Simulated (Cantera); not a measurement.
A freely propagating, adiabatic, planar premixed flame of C2H4 : O2 : N2 = 1 : 2.73 : 10.3 (molar parts), unburnt at 623 K and 94000 Pa; mixture-averaged transport, grid criteria slope 0.08 and curve 0.16, no radiation.

Model: GRI-Mech 3.0 (53 species, 325 reactions), integrated in Cantera. GRI-Mech 3.0 was tuned for natural gas; its chemistry of ethylene as a main component is partial and can be far from experiment. Burning velocities carry a grid error of a few per cent, more on coarse grids.

x: mole fraction of selected species; z is measured from the peak of heat release.

```json
[
 {"z (mm)": "-0.722", "T (K)": "623", "u (m/s)": "2.96", "x C2H4": "0.0713", "x O2": "0.195", "x CH2CO": "<1e-8", "x C2H": "<1e-8", "x NO": "<1e-8", "x CH2": "<1e-8"},
 {"z (mm)": "-0.482", "T (K)": "623", "u (m/s)": "2.96", "x C2H4": "0.0712", "x O2": "0.194", "x CH2CO": "1.22e-8", "x C2H": "<1e-8", "x NO": "<1e-8", "x CH2": "<1e-8"},
 {"z (mm)": "-0.361", "T (K)": "624", "u (m/s)": "2.97", "x C2H4": "0.0711", "x O2": "0.194", "x CH2CO": "1.73e-7", "x C2H": "<1e-8", "x NO": "<1e-8", "x CH2": "<1e-8"},
 {"z (mm)": "-0.241", "T (K)": "634", "u (m/s)": "3.03", "x C2H4": "0.0706", "x O2": "0.193", "x CH2CO": "4.95e-6", "x C2H": "<1e-8", "x NO": "<1e-8", "x CH2": "<1e-8"},
 {"z (mm)": "-0.120", "T (K)": "871", "u (m/s)": "4.23", "x C2H4": "0.0608", "x O2": "0.172", "x CH2CO": "0.000486", "x C2H": "<1e-8", "x NO": "3.80e-7", "x CH2": "2.04e-6"},
 {"z (mm)": "-0.0602", "T (K)": "1300", "u (m/s)": "6.45", "x C2H4": "0.0374", "x O2": "0.132", "x CH2CO": "0.00273", "x C2H": "2.33e-7", "x NO": "1.88e-6", "x CH2": "2.81e-5"},
 {"z (mm)": "0", "T (K)": "1727", "u (m/s)": "8.75", "x C2H4": "0.0110", "x O2": "0.0845", "x CH2CO": "0.00321", "x C2H": "7.38e-6", "x NO": "6.28e-6", "x CH2": "0.000111"},
 {"z (mm)": "0.0602", "T (K)": "1972", "u (m/s)": "10.1", "x C2H4": "0.00118", "x O2": "0.0521", "x CH2CO": "0.00105", "x C2H": "1.22e-5", "x NO": "1.46e-5", "x CH2": "0.000103"},
 {"z (mm)": "0.120", "T (K)": "2051", "u (m/s)": "10.5", "x C2H4": "…", "x O2": "…", "x CH2CO": "…", "x C2H": "…", "x NO": "…", "x CH2": "…"},
 {"z (mm)": "0.241", "T (K)": "2091", "u (m/s)": "10.7", "x C2H4": "…", "x O2": "…", "x CH2CO": "…", "x C2H": "<1e-8", "x NO": "…", "x CH2": "…"},
 {"z (mm)": "0.482", "T (K)": "2136", "u (m/s)": "10.8", "x C2H4": "<1e-8", "x O2": "0.0211", "x CH2CO": "<1e-8", "x C2H": "<1e-8", "x NO": "4.07e-5", "x CH2": "<1e-8"},
 {"z (mm)": "0.963", "T (K)": "2193", "u (m/s)": "11.1", "x C2H4": "<1e-8", "x O2": "0.0188", "x CH2CO": "<1e-8", "x C2H": "<1e-8", "x NO": "5.54e-5", "x CH2": "<1e-8"},
 {"z (mm)": "1.93", "T (K)": "2268", "u (m/s)": "11.4", "x C2H4": "<1e-8", "x O2": "0.0167", "x CH2CO": "<1e-8", "x C2H": "<1e-8", "x NO": "8.50e-5", "x CH2": "<1e-8"}
]
```

Q: Fill in the missing entries.

A: 
- 0.120, x C2H4: 5.23e-5
- 0.120, x O2: 0.0361
- 0.120, x CH2CO: 0.000149
- 0.120, x C2H: 2.27e-6
- 0.120, x NO: 2.31e-5
- 0.120, x CH2: 1.89e-5
- 0.241, x C2H4: 4.29e-8
- 0.241, x O2: 0.0256
- 0.241, x CH2CO: 1.07e-6
- 0.241, x NO: 3.22e-5
- 0.241, x CH2: 9.05e-8
